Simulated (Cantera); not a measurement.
An isothermal, constant-pressure homogeneous reactor starts with C2H4 : O2 : N2 = 0.024 : 0.048 : 1 (molar parts), at 948 K and 975 Torr.

Detailed kinetics in Cantera: GRI-Mech 3.0 (53 species, 325 reactions). GRI-Mech 3.0 was tuned for natural gas; its chemistry of ethylene as a main component is partial and can be far from experiment. Below about 1000 K GRI-Mech 3.0 lacks low-temperature oxidation paths. The temperature is held fixed by assumption; the heat of reaction is taken as removed at once.

### Question
Predict: x(C2H4) at 50.0 s; x(O2) at 50.0 s; x(CH2O) at 50.0 s; x(CO) at 50.0 s; x(C2H2) at 50.0 s; x(CH2CO) at 50.0 s.

### Answer
| Item | Value |
|---|---|
| x(C2H4) at 50.0 s | 0.000770 (gas-phase equilibrium <1e-12) |
| x(O2) at 50.0 s | 1.24e-6 (gas-phase equilibrium <1e-12) |
| x(CH2O) at 50.0 s | 8.99e-8 (gas-phase equilibrium 3.47e-10) |
| x(CO) at 50.0 s | 0.0311 (gas-phase equilibrium 0.0187) |
| x(C2H2) at 50.0 s | 5.35e-5 (gas-phase equilibrium <1e-12) |
| x(CH2CO) at 50.0 s | 9.20e-7 (gas-phase equilibrium <1e-12) |
